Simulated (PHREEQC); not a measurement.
**Brine: an equilibrium model**

Dissolve 0.0075 mol NaOH and 0.24 mol CaCl2 per kg of water at 35 °C. Closed to the air; pH follows from the charge balance.

Equilibrium calculation in PHREEQC: ion-association model, wateq4f.dat.

### Question
Give the saturation index SI = log(IAP/K) of Halite (NaCl), Portlandite (Ca(OH)2), before anything precipitates. Which could form?

### Answer
Halite -4.41; Portlandite -0.92. All of them are undersaturated. (pH 11.20.)

Ionic strength above about 0.7 mol/kgw puts this run outside the model's range.

A positive SI says that a solid can form, not how fast.
